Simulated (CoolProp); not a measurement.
The fluid at 374.74 K and 1.87 MPa flows at 0.11 m/s in a round tube of 50 mm bore and 1.5 µm roughness, fully developed (64/Re and Nu = 3.66 if laminar; Colebrook and Gnielinski if turbulent). The same conditions are run with several fluids, on thermodynamics alone (safety and materials aside).

Values from CoolProp's reference Helmholtz-energy equation of state of each fluid (C3F8 (R218): Lemmon 2006; oxygen: Schmidt 1985; R152A: Outcalt 1996; R1234ze(E): Thol 2016; CH2F2 (R32): Tillner-Roth 1997).

```tsv
fluid	Reynolds number	Darcy friction factor	pressure drop (Pa/m)	heat-transfer coefficient (W/(m² K))	mass flow (kg/h)
C3F8 (R218)	45600	0.0214	0.367	44.7	110
oxygen	4250	0.0392	0.0914	9.13	15.0
R152A	18800	0.0263	0.157	26.6	38.3
R1234ze(E)	30100	0.0235	0.253	35.3	69.1
CH2F2 (R32)	11400	0.0299	0.126	16.1	27.1
```

Above 300 K oxygen's equation is extrapolated.

Transport values come from each fluid's own correlations; those of C3F8 (R218), R152A, R1234ze(E), CH2F2 (R32) are estimates that may be off by 10 % or more.
